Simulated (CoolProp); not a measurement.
Vapour-liquid equilibrium of R125 (1) + CF3OCH3 (HFE-143m) (2) at 0.605 MPa; x and y are mole fractions of (1).

The numbers come from the multi-fluid Helmholtz-energy mixture model, Lemmon 2005 and Akasaka 2012; pair parameters Bell 2016 in CoolProp.

| x | bubble temperature, mixture model (K) | bubble temperature, Raoult's law (K) | y, mixture model | y, Raoult's law |
|---|---|---|---|---|
| 0.05 | 298.0 | 297.6 | 0.093 | 0.112 |
| 0.2 | 292.4 | 291.4 | 0.337 | 0.380 |
| 0.35 | 287.2 | 286.1 | 0.532 | 0.573 |
| 0.5 | 282.5 | 281.6 | 0.685 | 0.717 |
| 0.65 | 278.3 | 277.6 | 0.806 | 0.827 |
| 0.8 | 274.4 | 274.1 | 0.901 | 0.912 |
| 0.95 | 271.0 | 270.9 | 0.978 | 0.980 |

The largest gap from Raoult's law is +1.1 K in bubble temperature, at x = 0.35. No azeotrope shows between x = 0.05 and 0.95.

The pair parameters rest on a limited set of measurements; away from them the model extrapolates.
